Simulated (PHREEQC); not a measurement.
Part of a PHREEQC output (ion-association model, wateq4f.dat) (species under 1e-09 mol/kgw left out):

```
Initial solution 1.

-----------------------------Solution composition------------------------------

	Elements           Molality       Moles

	F                 2.760e-03   2.760e-03
	N(-3)             1.800e-04   1.800e-04
	P                 4.100e-05   4.100e-05
	Si                8.900e-05   8.900e-05

----------------------------Description of solution----------------------------

                                       pH  =   3.021      Charge balance
                                       pe  =   4.000
                        Activity of water  =   1.000
                 Ionic strength (mol/kgw)  =   1.220e-03
                       Mass of water (kg)  =   1.000e+00
                 Total alkalinity (eq/kg)  =  -2.621e-03
                       Temperature (°C)  =  25.00
                  Electrical balance (eq)  =  -2.790e-14
 Percent error, 100*(Cat-|An|)/(Cat+|An|)  =  -0.00
                               Iterations  =  12
                                  Total H  = 1.110158e+02
                                  Total O  = 5.550653e+01

----------------------------Distribution of species----------------------------

                                               Log       Log       Log    mole V
   Species          Molality    Activity  Molality  Activity     Gamma  cm³/mol

   H+              9.888e-04   9.527e-04    -3.005    -3.021    -0.016      0.00
   H2O             5.551e+01   9.999e-01     1.744    -0.000     0.000     18.07
F             2.760e-03
   HF              1.408e-03   1.408e-03    -2.851    -2.851     0.000     (0)
   F-              1.025e-03   9.857e-04    -2.989    -3.006    -0.017     (0)
   SiF6-2          5.090e-05   4.358e-05    -4.293    -4.361    -0.067     (0)
   HF2-            5.540e-06   5.326e-06    -5.256    -5.274    -0.017     (0)
   H2F2            5.167e-06   5.168e-06    -5.287    -5.287     0.000     (0)
N(-3)         1.800e-04
   NH4+            1.800e-04   1.731e-04    -3.745    -3.762    -0.017     (0)
P             4.100e-05
   H2PO4-          3.612e-05   3.476e-05    -4.442    -4.459    -0.017     (0)
   H3PO4           4.874e-06   4.875e-06    -5.312    -5.312     0.000     (0)
   HPO4-2          2.645e-09   2.265e-09    -8.578    -8.645    -0.067     (0)
Si            8.900e-05
   SiF6-2          5.090e-05   4.358e-05    -4.293    -4.361    -0.067     (0)
   H4SiO4          3.810e-05   3.811e-05    -4.419    -4.419     0.000     (0)

------------------------------Saturation indices-------------------------------

  Phase               SI** log IAP   log K(298 K,   1 atm)

  Chalcedony       -0.87     -4.42   -3.55  SiO2
  Cristobalite     -0.83     -4.42   -3.59  SiO2
  H2(g)           -14.04    -17.19   -3.15  H2
  H2O(g)           -1.51     -0.00    1.51  H2O
  NH3(g)          -11.75     -9.98    1.77  NH3
  O2(g)           -55.10    -58.00   -2.89  O2
  Quartz           -0.44     -4.42   -3.98  SiO2
  Silicagel        -1.40     -4.42   -3.02  SiO2
  SiO2(a)          -1.71     -4.42   -2.71  SiO2

**For a gas, SI = log10(fugacity). Fugacity = pressure * phi / 1 atm.
  For ideal gases, phi = 1.
```

**Question.** What share of the Si does its main species hold, and what mean charge does dissolved Si carry?

**Answer.** SiF6-2 holds 57 % of the Si; over all its species the charge per Si is -1.14.

Precipitation was switched off in this run. Species that the database lacks are ignored. H3PO4, which wateq4f.dat lacks, is added to it with the constant of phreeqc.dat. SiF6-2 is the database's only silicon fluoride. Rows of some solids may be left out of the saturation table. The pe isn't typed and stays at its default of 4, so the indices of metals, sulfur and redox gases mean little.
